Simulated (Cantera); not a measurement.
Dilute partial oxidation

An isothermal, constant-pressure homogeneous reactor starts with 0.622 % C2H4, 3.64 % O2, 95.7 % N2, equivalence ratio 0.51, at 1173 K and 3750 Torr.

Model: GRI-Mech 3.0 (53 species, 325 reactions), integrated in Cantera. GRI-Mech 3.0 was tuned for natural gas; its chemistry of ethylene as a main component is partial and can be far from experiment. The temperature is held fixed by assumption; the heat of reaction is taken as removed at once.

```json
[
 {"t (s)": "0.000200", "x C2H4": "0.00622", "x O2": "0.0364", "x C2H": "<1e-12", "x HCN": "<1e-12", "x HO2": "4.43e-11"},
 {"t (s)": "0.000563", "x C2H4": "0.00622", "x O2": "0.0364", "x C2H": "<1e-12", "x HCN": "<1e-12", "x HO2": "3.26e-10"},
 {"t (s)": "0.00159", "x C2H4": "0.00622", "x O2": "0.0364", "x C2H": "<1e-12", "x HCN": "<1e-12", "x HO2": "1.73e-8"},
 {"t (s)": "0.00447", "x C2H4": "7.28e-5", "x O2": "0.0232", "x C2H": "1.32e-11", "x HCN": "3.53e-10", "x HO2": "2.74e-5"},
 {"t (s)": "0.0126", "x C2H4": "1.14e-11", "x O2": "0.0208", "x C2H": "<1e-12", "x HCN": "1.53e-10", "x HO2": "9.91e-6"},
 {"t (s)": "0.0355", "x C2H4": "<1e-12", "x O2": "0.0190", "x C2H": "<1e-12", "x HCN": "4.01e-11", "x HO2": "6.11e-6"},
 {"t (s)": "0.100", "x C2H4": "<1e-12", "x O2": "0.0180", "x C2H": "<1e-12", "x HCN": "1.14e-11", "x HO2": "2.28e-6"},
 {"t (s)": "0.282", "x C2H4": "<1e-12", "x O2": "0.0177", "x C2H": "<1e-12", "x HCN": "5.75e-12", "x HO2": "4.25e-7"},
 {"t (s)": "0.794", "x C2H4": "<1e-12", "x O2": "0.0177", "x C2H": "<1e-12", "x HCN": "3.34e-12", "x HO2": "1.90e-8"},
 {"t (s)": "2.24", "x C2H4": "<1e-12", "x O2": "0.0177", "x C2H": "<1e-12", "x HCN": "1.10e-12", "x HO2": "9.14e-10"},
 {"t (s)": "6.30", "x C2H4": "<1e-12", "x O2": "0.0177", "x C2H": "<1e-12", "x HCN": "<1e-12", "x HO2": "8.17e-10"},
 {"t (s)": "17.7", "x C2H4": "<1e-12", "x O2": "0.0177", "x C2H": "<1e-12", "x HCN": "<1e-12", "x HO2": "8.14e-10"},
 {"t (s)": "50.0", "x C2H4": "<1e-12", "x O2": "0.0177", "x C2H": "<1e-12", "x HCN": "<1e-12", "x HO2": "8.14e-10"}
]
```
x: mole fraction; the columns are a selection and need not sum to one.

Equilibrium at this temperature and pressure: C2H4 <1e-12, O2 0.0177, C2H <1e-12, HCN <1e-12, HO2 8.13e-10 (gas phase only).
